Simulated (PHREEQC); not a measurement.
Part of a PHREEQC output (ion-association model, phreeqc.dat) (species under 1e-09 mol/kgw left out):

```
Initial solution 1.

-----------------------------Solution composition------------------------------

	Elements           Molality       Moles

	F                 6.000e-02   6.000e-02
	K                 1.890e-01   1.890e-01
	P                 1.600e-02   1.600e-02
	S(6)              4.050e-02   4.050e-02

----------------------------Description of solution----------------------------

                                       pH  =  11.784      Charge balance
                                       pe  =   4.000
    Specific Conductance (µS/cm,  20°C)  = 16243
                        Density (g/cm³)  =   1.01219
                               Volume (L)  =   1.00184
                        Activity of water  =   0.995
                 Ionic strength (mol/kgw)  =   2.456e-01
                       Mass of water (kg)  =   1.000e+00
                 Total alkalinity (eq/kg)  =   3.200e-02
                       Temperature (°C)  =  20.00
                           Pressure (atm)  = 50.00
                  Electrical balance (eq)  =   8.327e-17
 Percent error, 100*(Cat-|An|)/(Cat+|An|)  =   0.00
                               Iterations  =  10
                                  Total H  = 1.110249e+02
                                  Total O  = 5.573846e+01

----------------------------Distribution of species----------------------------

                                               Log       Log       Log    mole V
   Species          Molality    Activity  Molality  Activity     Gamma  cm³/mol

   OH-             6.247e-03   4.328e-03    -2.204    -2.364    -0.159     -3.40
   H2O             5.551e+01   9.949e-01     1.744    -0.002     0.000     18.01
F             6.000e-02
   F-              6.000e-02   4.156e-02    -1.222    -1.381    -0.159     -0.83
K             1.890e-01
   K+              1.793e-01   1.253e-01    -0.746    -0.902    -0.156      9.37
   KSO4-           9.209e-03   6.776e-03    -2.036    -2.169    -0.133     34.29
   KHPO4-          5.117e-04   3.765e-04    -3.291    -3.424    -0.133     39.08
P             1.600e-02
   PO4-3           9.753e-03   4.216e-04    -2.011    -3.375    -1.364    -18.78
   HPO4-2          5.735e-03   1.609e-03    -2.241    -2.793    -0.552      8.70
   KHPO4-          5.117e-04   3.765e-04    -3.291    -3.424    -0.133     39.08
   H2PO4-          5.659e-08   4.164e-08    -7.247    -7.381    -0.133     33.93
S(6)          4.050e-02
   SO4-2           3.129e-02   8.582e-03    -1.505    -2.066    -0.562     15.20
   KSO4-           9.209e-03   6.776e-03    -2.036    -2.169    -0.133     34.29

------------------------------Saturation indices-------------------------------

  Phase               SI** log IAP   log K(293 K,  50 atm)

  H2(g)           -31.61    -34.72   -3.11  H2
  H2O(g)           -1.62     -0.00    1.62  H2O
  O2(g)           -21.75    -24.63   -2.88  O2

**For a gas, SI = log10(fugacity). Fugacity = pressure * phi / 1 atm.
  For ideal gases, phi = 1.
```

What share of the K does its main species hold, and what mean charge does dissolved K carry?

K+ holds 95 % of the K; over all its species the charge per K is 0.90.

This is a speciation only: nothing precipitates in the calculation. Under pressure, the constants of complexes without a molar volume in the database are unreliable. Rows of some solids may be left out of the saturation table. The pe isn't typed and stays at its default of 4, so the indices of metals, sulfur and redox gases mean little. Solids without a molar volume get a wrong pressure term in the table.
